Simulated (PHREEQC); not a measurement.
Predominance of Mn at 25 °C: total Mn 0.001 mol/kgw, C(4) 0.00013, in an inert sodium salt; pH is set by adding NaOH or an inert acid, and the ionic strength runs from 0.015 to 0.15 mol/kgw over the map. No CO2 enters from the air. The second axis is pe, inside the stability field of water, with full redox equilibrium; C(-4) is shut off. The run lets Rhodochrosite, Pyrochroite, Pyrolusite, Manganite, Hausmannite, Bixbyite precipitate or redissolve, and no other solid.  Each point names the form that holds most of the Mn.

Computed with PHREEQC (ion-association model, wateq4f.dat).

**Question.** Which form predominates at each of these points? (1) pH 11, pe -9 (Eh -0.53 V); (2) pH 10, pe 0 (Eh 0.00 V); (3) pH 13, pe -10 (Eh -0.59 V); (4) pH 8, pe 11 (Eh 0.65 V); (5) pH 11, pe 2 (Eh 0.12 V).

**Answer.** (1) Pyrochroite (solid); (2) Hausmannite (solid); (3) Pyrochroite (solid); (4) Pyrolusite (solid); (5) Hausmannite (solid).

Phases and species missing from the database can't appear, and slow reactions may keep a real system off this map.
